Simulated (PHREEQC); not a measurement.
PHREEQC input (ion-association model, wateq4f.dat):

```
SOLUTION 1
  temp 25
  units mmol/kgw
  pH 7 charge
  S(6) 21
  Mn(2) 21
  Cl 67.3
  Cu(2) 33
  Na 1.3
END
```

Output (species under 1e-08 mol/kgw left out):

```
Initial solution 1.

-----------------------------Solution composition------------------------------

	Elements           Molality       Moles

	Cl                6.730e-02   6.730e-02
	Cu(2)             3.300e-02   3.300e-02
	Mn(2)             2.100e-02   2.100e-02
	Na                1.300e-03   1.300e-03
	S(6)              2.100e-02   2.100e-02

----------------------------Description of solution----------------------------

                                       pH  =   4.614      Charge balance
                                       pe  =   4.000
                        Activity of water  =   0.998
                 Ionic strength (mol/kgw)  =   1.374e-01
                       Mass of water (kg)  =   1.000e+00
                 Total alkalinity (eq/kg)  =   1.517e-13
                       Temperature (°C)  =  25.00
                  Electrical balance (eq)  =   4.942e-13
 Percent error, 100*(Cat-|An|)/(Cat+|An|)  =   0.00
                               Iterations  =   8
                                  Total H  = 1.110125e+02
                                  Total O  = 5.559026e+01

----------------------------Distribution of species----------------------------

                                               Log       Log       Log    mole V
   Species          Molality    Activity  Molality  Activity     Gamma  cm³/mol

   H+              2.995e-05   2.433e-05    -4.524    -4.614    -0.090      0.00
   H2O             5.551e+01   9.978e-01     1.744    -0.001     0.000     18.07
Cl            6.730e-02
   Cl-             6.417e-02   4.751e-02    -1.193    -1.323    -0.131     (0)
   CuCl+           1.557e-03   1.162e-03    -2.808    -2.935    -0.127     (0)
   MnCl+           1.473e-03   1.124e-03    -2.832    -2.949    -0.118     (0)
   CuCl2           2.873e-05   2.965e-05    -4.542    -4.528     0.014     (0)
   MnCl2           2.258e-05   2.330e-05    -4.646    -4.633     0.014     (0)
   MnCl3-          3.997e-07   3.049e-07    -6.398    -6.516    -0.118     (0)
Cu(2)         3.300e-02
   Cu+2            2.486e-02   9.088e-03    -1.604    -2.042    -0.437     (0)
   CuSO4           6.513e-03   6.722e-03    -2.186    -2.172     0.014     (0)
   CuCl+           1.557e-03   1.162e-03    -2.808    -2.935    -0.127     (0)
   CuCl2           2.873e-05   2.965e-05    -4.542    -4.528     0.014     (0)
   Cu2(OH)2+2      1.784e-05   6.078e-06    -4.749    -5.216    -0.468     (0)
   CuOH+           4.995e-06   3.727e-06    -5.302    -5.429    -0.127     (0)
   Cu(OH)2         3.094e-07   3.193e-07    -6.510    -6.496     0.014     (0)
Mn(2)         2.100e-02
   Mn+2            1.588e-02   5.806e-03    -1.799    -2.236    -0.437     (0)
   MnSO4           3.623e-03   3.740e-03    -2.441    -2.427     0.014     (0)
   MnCl+           1.473e-03   1.124e-03    -2.832    -2.949    -0.118     (0)
   MnCl2           2.258e-05   2.330e-05    -4.646    -4.633     0.014     (0)
   MnCl3-          3.997e-07   3.049e-07    -6.398    -6.516    -0.118     (0)
Na            1.300e-03
   Na+             1.277e-03   9.758e-04    -2.894    -3.011    -0.117     (0)
   NaSO4-          2.304e-05   1.772e-05    -4.638    -4.752    -0.114     (0)
S(6)          2.100e-02
   SO4-2           1.083e-02   3.623e-03    -1.965    -2.441    -0.476     (0)
   CuSO4           6.513e-03   6.722e-03    -2.186    -2.172     0.014     (0)
   MnSO4           3.623e-03   3.740e-03    -2.441    -2.427     0.014     (0)
   NaSO4-          2.304e-05   1.772e-05    -4.638    -4.752    -0.114     (0)
   HSO4-           1.135e-05   8.570e-06    -4.945    -5.067    -0.122     (0)

------------------------------Saturation indices-------------------------------

  Phase               SI** log IAP   log K(298 K,   1 atm)

  Antlerite         1.60      9.89    8.29  Cu3(OH)4SO4
  Atacamite         1.09      8.43    7.34  Cu2(OH)3Cl
  Birnessite      -19.38     24.22   43.60  MnO2
  Brochantite       1.73     17.07   15.34  Cu4(OH)6SO4
  Chalcanthite     -1.85     -4.49   -2.64  CuSO4:5H2O
  Cu(OH)2          -1.46      7.18    8.64  Cu(OH)2
  CuOCuSO4         -8.83      2.70   11.53  CuO:CuSO4
  CuSO4            -7.49     -4.48    3.01  CuSO4
  H2(g)           -17.23    -20.38   -3.15  H2
  H2O(g)           -1.51     -0.00    1.51  H2O
  Halite           -5.92     -4.33    1.58  NaCl
  Hausmannite     -22.83     38.20   61.03  Mn3O4
  Langite           0.28     17.07   16.79  Cu4(OH)6SO4:H2O
  Manganite        -9.74     15.60   25.34  MnOOH
  Melanothallite   -8.42     -4.69    3.73  CuCl2
  Mirabilite       -7.36     -8.47   -1.11  Na2SO4:10H2O
  MnCl2:4H2O       -7.60     -4.89    2.71  MnCl2:4H2O
  MnSO4            -7.35     -4.68    2.67  MnSO4
  Nsutite         -18.35     24.22   42.56  MnO2
  O2(g)           -48.73    -51.63   -2.89  O2
  Pyrochroite      -8.21      6.99   15.20  Mn(OH)2
  Pyrolusite      -17.16     24.22   41.38  MnO2
  Tenorite         -0.43      7.19    7.62  CuO
  Thenardite       -8.28     -8.46   -0.18  Na2SO4

**For a gas, SI = log10(fugacity). Fugacity = pressure * phi / 1 atm.
  For ideal gases, phi = 1.
```

This is a speciation only: nothing precipitates in the calculation. The solution is supersaturated, for example in Atacamite, Antlerite, so a real one may precipitate; this is no full list. Rows of some solids may be left out of the saturation table. The pe isn't typed and stays at its default of 4, so the indices of metals, sulfur and redox gases mean little.
